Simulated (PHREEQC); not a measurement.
2.2 g of hydrous ferric oxide (600 m²/g; 0.2 weak and 0.005 strong sites per Fe, Dzombak-Morel constants, diffuse double layer) in 1 kg of water with 0.05 mol/kgw of an inert sodium salt, at 25 °C; the pH is set by adding NaOH or the inert anion's acid. Oxygen is held at 0.21 atm. No CO2 enters from the air. Nothing may precipitate in this run.

Base run: PHREEQC, ion-association model, wateq4f.dat. Each further column changes one thing. The table gives surface charge σ (C/m²).

```json
[
 {"pH": "4", "base": "0.295", "background salt from 0.05 to 0.005 mol/kgw": "0.193", "oxide from 2.2 to 11 g/kgw": "0.302", "0.00061 mol/kgw NaAsO2 added": "[?]"},
 {"pH": "5", "base": "0.182", "background salt from 0.05 to 0.005 mol/kgw": "0.094", "oxide from 2.2 to 11 g/kgw": "0.186", "0.00061 mol/kgw NaAsO2 added": "0.171"},
 {"pH": "5.5", "base": "0.131", "background salt from 0.05 to 0.005 mol/kgw": "0.061", "oxide from 2.2 to 11 g/kgw": "0.133", "0.00061 mol/kgw NaAsO2 added": "[?]"},
 {"pH": "6", "base": "0.089", "background salt from 0.05 to 0.005 mol/kgw": "0.038", "oxide from 2.2 to 11 g/kgw": "0.091", "0.00061 mol/kgw NaAsO2 added": "0.086"},
 {"pH": "7", "base": "0.034", "background salt from 0.05 to 0.005 mol/kgw": "[?]", "oxide from 2.2 to 11 g/kgw": "0.035", "0.00061 mol/kgw NaAsO2 added": "0.034"},
 {"pH": "8", "base": "0.003", "background salt from 0.05 to 0.005 mol/kgw": "0.001", "oxide from 2.2 to 11 g/kgw": "0.003", "0.00061 mol/kgw NaAsO2 added": "0.003"},
 {"pH": "8.5", "base": "-0.010", "background salt from 0.05 to 0.005 mol/kgw": "-0.004", "oxide from 2.2 to 11 g/kgw": "-0.010", "0.00061 mol/kgw NaAsO2 added": "-0.010"},
 {"pH": "9", "base": "-0.026", "background salt from 0.05 to 0.005 mol/kgw": "-0.009", "oxide from 2.2 to 11 g/kgw": "-0.026", "0.00061 mol/kgw NaAsO2 added": "-0.025"},
 {"pH": "10", "base": "-0.074", "background salt from 0.05 to 0.005 mol/kgw": "-0.031", "oxide from 2.2 to 11 g/kgw": "-0.075", "0.00061 mol/kgw NaAsO2 added": "[?]"}
]
```

Question: Fill in the missing entries.

Answer: 
- 4, 0.00061 mol/kgw NaAsO2 added: 0.270
- 5.5, 0.00061 mol/kgw NaAsO2 added: 0.124
- 7, background salt from 0.05 to 0.005 mol/kgw: 0.013
- 10, 0.00061 mol/kgw NaAsO2 added: -0.071
